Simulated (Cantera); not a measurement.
**Reactions in the system C-Fe-O-S**

Cantera with NASA thermochemical tables; ideal gases at 1 bar, condensed phases pure. Values are per mole of reaction as written; species without (g) are pure solids or liquids, kept so even where they would boil at 1 bar.

Fe₂O₃ + 2 S + 5 O(g) = 2 FeSO₄

```csv
T (K),ΔH° (kJ),ΔS° (J/K),ΔG° (kJ),log10 K,condensed phases
300,-2278.4,-715.3,-2063.8,359.34,"Fe₂O₃(s), S(s), FeSO₄(s)"
425,-2289.6,-745.5,-1972.7,242.45,"Fe₂O₃(s), S(l), FeSO₄(s)"
475,-2292.9,-752.9,-1935.3,212.81,"Fe₂O₃(s), S(l), FeSO₄(s)"
525,-2295.9,-759.0,-1897.5,188.78,"Fe₂O₃(s), S(l), FeSO₄(s)"
575,-2298.5,-763.7,-1859.4,168.91,"Fe₂O₃(s), S(l), FeSO₄(s)"
625,-2300.6,-767.2,-1821.1,152.20,"Fe₂O₃(s), S(l), FeSO₄(s)"
675,-2302.3,-769.9,-1782.7,137.95,"Fe₂O₃(s), S(l), FeSO₄(s)"
725,-2303.8,-772.0,-1744.1,125.66,"Fe₂O₃(s), S(l), FeSO₄(s)"
775,-2305.2,-773.9,-1705.5,114.95,"Fe₂O₃(s), S(l), FeSO₄(s)"
825,-2306.7,-775.7,-1666.7,105.53,"Fe₂O₃(s), S(l), FeSO₄(s)"
875,-2308.3,-777.6,-1627.9,97.18,"Fe₂O₃(s), S(l), FeSO₄(s)"
```

12 CO₂(g) + 4 FeS₂ + 11 S₂(g) = 12 CS₂(g) + 2 Fe₂(SO₄)₃

```json
[
 {"T (K)": "300", "ΔH° (kJ)": "233.2", "ΔS° (J/K)": "-1817.5", "ΔG° (kJ)": "778.4", "log10 K": "-135.53"},
 {"T (K)": "425", "ΔH° (kJ)": "239.6", "ΔS° (J/K)": "-1800.0", "ΔG° (kJ)": "1004.6", "log10 K": "-123.47"},
 {"T (K)": "475", "ΔH° (kJ)": "243.8", "ΔS° (J/K)": "-1790.8", "ΔG° (kJ)": "1094.4", "log10 K": "-120.34"},
 {"T (K)": "525", "ΔH° (kJ)": "248.7", "ΔS° (J/K)": "-1780.9", "ΔG° (kJ)": "1183.7", "log10 K": "-117.77"},
 {"T (K)": "575", "ΔH° (kJ)": "254.4", "ΔS° (J/K)": "-1770.6", "ΔG° (kJ)": "1272.5", "log10 K": "-115.59"},
 {"T (K)": "625", "ΔH° (kJ)": "260.6", "ΔS° (J/K)": "-1760.3", "ΔG° (kJ)": "1360.7", "log10 K": "-113.72"},
 {"T (K)": "675", "ΔH° (kJ)": "267.2", "ΔS° (J/K)": "-1750.0", "ΔG° (kJ)": "1448.5", "log10 K": "-112.09"},
 {"T (K)": "725", "ΔH° (kJ)": "274.2", "ΔS° (J/K)": "-1740.0", "ΔG° (kJ)": "1535.8", "log10 K": "-110.64"},
 {"T (K)": "775", "ΔH° (kJ)": "281.4", "ΔS° (J/K)": "-1730.5", "ΔG° (kJ)": "1622.5", "log10 K": "-109.35"},
 {"T (K)": "825", "ΔH° (kJ)": "288.6", "ΔS° (J/K)": "-1721.4", "ΔG° (kJ)": "1708.8", "log10 K": "-108.19"},
 {"T (K)": "875", "ΔH° (kJ)": "295.9", "ΔS° (J/K)": "-1712.9", "ΔG° (kJ)": "1794.7", "log10 K": "-107.13"}
]
```
